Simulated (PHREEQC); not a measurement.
PHREEQC input (Pitzer model, pitzer.dat):

```
SOLUTION 1
  temp 25
  units mmol/kgw
  pH 3.32
  Na 95.4
  K 7.44
  Ca 0.468
  Mg 18.4
  Cl 17.1 charge
  S(6) 63
  B 0.896
  Ba 0.02
END
```

Output (species under 1e-10 mol/kgw left out):

```
Initial solution 1.

-----------------------------Solution composition------------------------------

	Elements           Molality       Moles

	B                 8.960e-04   8.960e-04
	Ba                2.000e-05   2.000e-05
	Ca                4.680e-04   4.680e-04
	Cl                1.620e-02   1.620e-02  Charge balance
	K                 7.440e-03   7.440e-03
	Mg                1.840e-02   1.840e-02
	Na                9.540e-02   9.540e-02
	S(6)              6.300e-02   6.300e-02

----------------------------Description of solution----------------------------

                                       pH  =   3.320
                                       pe  =   4.000
    Specific Conductance (µS/cm,  25°C)  = 12647
                        Density (g/cm³)  =   1.00565
                               Volume (L)  =   1.00396
                        Activity of water  =   0.997
                 Ionic strength (mol/kgw)  =   2.223e-01
                       Mass of water (kg)  =   1.000e+00
                 Total alkalinity (eq/kg)  =  -1.587e-03
                       Temperature (°C)  =  25.00
                  Electrical balance (eq)  =  -1.371e-11
 Percent error, 100*(Cat-|An|)/(Cat+|An|)  =  -0.00
                               Iterations  =  10
                         Gamma iterations  =   3
                      Osmotic coefficient  =   0.79039
                         Density of water  =   0.99704
                                  Total H  = 1.110167e+02
                                  Total O  = 5.576090e+01

----------------------------Distribution of species----------------------------

                                                    MacInnes  MacInnes
                                MacInnes       Log       Log       Log    mole V
   Species          Molality    Activity  Molality  Activity     Gamma  cm³/mol

   H+              7.077e-04   4.786e-04    -3.150    -3.320    -0.170      0.00
   H2O             5.551e+01   9.971e-01     1.744    -0.001     0.000     18.07
B             8.960e-04
   B(OH)3          8.960e-04   8.825e-04    -3.048    -3.054    -0.007     39.23
   B(OH)4-         1.650e-09   1.060e-09    -8.783    -8.975    -0.192     (0)
   MgB(OH)4+       1.528e-10   1.011e-10    -9.816    -9.995    -0.179     (0)
Ba            2.000e-05
   Ba+2            2.000e-05   3.867e-06    -4.699    -5.413    -0.714    -11.68
Ca            4.680e-04
   Ca+2            4.680e-04   7.809e-05    -3.330    -4.107    -0.778    -17.17
Cl            1.620e-02
   Cl-             1.620e-02   1.149e-02    -1.790    -1.940    -0.149     18.48
K             7.440e-03
   K+              7.440e-03   5.194e-03    -2.128    -2.285    -0.156      9.36
Mg            1.840e-02
   Mg+2            1.840e-02   3.806e-03    -1.735    -2.420    -0.684    -20.88
   MgB(OH)4+       1.528e-10   1.011e-10    -9.816    -9.995    -0.179     (0)
Na            9.540e-02
   Na+             9.540e-02   6.796e-02    -1.020    -1.168    -0.147     -0.90
S(6)          6.300e-02
   SO4-2           6.212e-02   1.379e-02    -1.207    -1.860    -0.654     16.62
   HSO4-           8.795e-04   6.288e-04    -3.056    -3.201    -0.146     40.67

------------------------------Saturation indices-------------------------------

  Phase               SI** log IAP   log K(298 K,   1 atm)

  Arcanite         -4.55     -6.43   -1.88  K2SO4
  Barite            2.57     -7.27   -9.84  BaSO4
  Bischofite      -10.90     -6.31    4.59  MgCl2:6H2O
  Borax           -20.38     -7.92   12.46  Na2(B4O5(OH)4):8H2O
  Boric_acid,s     -3.02     -3.05   -0.03  B(OH)3
  Brucite         -12.89    -23.77  -10.88  Mg(OH)2
  Carnallite      -14.95    -10.53    4.42  KMgCl3:6H2O
  Epsomite         -2.44     -4.29   -1.85  MgSO4:7H2O
  Glaserite        -7.94    -11.74   -3.80  NaK3(SO4)2
  Glauberite       -4.81    -10.16   -5.35  Na2Ca(SO4)2
  Goergeyite       -6.90    -36.27  -29.37  K2Ca5(SO4)6H2O
  Gypsum           -1.37     -5.97   -4.60  CaSO4:2H2O
  H2O(g)           -1.50     -0.00    1.50  H2O
  Halite           -4.69     -3.11    1.58  NaCl
  Hexahydrite      -2.72     -4.29   -1.57  MgSO4:6H2O
  K2B4O7:4H2O     -24.05    -10.14   13.91  K2B4O7:4H2O
  Kainite          -8.32     -8.51   -0.19  KMgClSO4:3H2O
  KB5O8:4H2O      -18.90    -14.23    4.67  KB5O8:4H2O
  Kieserite        -4.01     -4.28   -0.27  MgSO4:H2O
  Leonhardite      -3.40     -4.28   -0.89  MgSO4:4H2O
  Leonite          -6.74    -10.71   -3.98  K2Mg(SO4)2:4H2O
  MgCl2_2H2O      -20.86     -6.30   14.56  MgCl2:2H2O
  MgCl2_4H2O      -13.28     -6.30    6.98  MgCl2:4H2O
  Mirabilite       -2.97     -4.21   -1.24  Na2SO4:10H2O
  Misenite        -40.41    -51.22  -10.81  K8H6(SO4)7
  NaB5O8:5H2O     -19.01    -13.12    5.89  NaB5O8:5H2O
  NaBO2:4H2O      -10.47     -0.91    9.57  NaBO2:4H2O
  Pentahydrite     -3.00     -4.29   -1.28  MgSO4:5H2O
  Polyhalite       -8.90    -22.65  -13.74  K2MgCa2(SO4)4:2H2O
  Portlandite     -20.27    -25.46   -5.19  Ca(OH)2
  Schoenite        -6.39    -10.72   -4.33  K2Mg(SO4)2:6H2O
  Sylvite          -5.13     -4.22    0.90  KCl
  Syngenite        -5.97    -12.40   -6.43  K2Ca(SO4)2:H2O
  Thenardite       -3.90     -4.20   -0.30  Na2SO4

**For a gas, SI = log10(fugacity). Fugacity = pressure * phi / 1 atm.
  For ideal gases, phi = 1.
```

This is a speciation only: nothing precipitates in the calculation. The solution is supersaturated, for example in Barite, so a real one may precipitate; this is no full list. Rows of some solids may be left out of the saturation table. The pe isn't typed and stays at its default of 4, so the indices of metals, sulfur and redox gases mean little.
